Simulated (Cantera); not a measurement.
Cantera with NASA thermochemical tables; ideal gases at 1 bar, condensed phases pure. Values are per mole of reaction as written; species without (g) are pure solids or liquids, kept so even where they would boil at 1 bar.

Task: Between 300 and 1750 K, where is each reaction favourable under standard conditions?
- NO(g) + H2O(g) + Cr = CrN + H2O2(g)

Result: 
- NO(g) + H2O(g) + Cr = CrN + H2O2(g): ΔG° is -58 kJ at 300 K and 150 kJ at 1750 K; it changes sign between 300 and 850 K. ΔH° is -95 kJ and ΔS° -140 J/K at 1750 K.
